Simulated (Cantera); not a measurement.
Cantera with NASA thermochemical tables; ideal gases at 1 bar, condensed phases pure. Values are per mole of reaction as written; species without (g) are pure solids or liquids, kept so even where they would boil at 1 bar.

5 Ti2O3 + 4 Cl(g) = TiCl4(g) + 3 Ti3O5

```
T (K)  ΔH° (kJ)  ΔS° (J/K)  ΔG° (kJ)  log10 K
-----  --------  ---------  --------  -------
573         [?]        [?]       [?]      [?]
623         [?]        [?]       [?]      [?]
673     -1013.4     -277.6    -826.6    64.15
723     -1018.6     -285.1    -812.5    58.70
773         [?]        [?]       [?]      [?]
823     -1028.9     -298.4    -783.3    49.72
873         [?]        [?]       [?]      [?]
923     -1038.5     -309.5    -752.9    42.61
973     -1043.1     -314.2    -737.3    39.58
```

Fill in the missing entries.


- 573, ΔH° (kJ): -1003.2
- 573, ΔS° (J/K): -261.2
- 573, ΔG° (kJ): -853.5
- 573, log10 K: 77.81
- 623, ΔH° (kJ): -1008.2
- 623, ΔS° (J/K): -269.6
- 623, ΔG° (kJ): -840.3
- 623, log10 K: 70.45
- 773, ΔH° (kJ): -1023.8
- 773, ΔS° (J/K): -292.0
- 773, ΔG° (kJ): -798.1
- 773, log10 K: 53.93
- 873, ΔH° (kJ): -1033.8
- 873, ΔS° (J/K): -304.2
- 873, ΔG° (kJ): -768.3
- 873, log10 K: 45.97
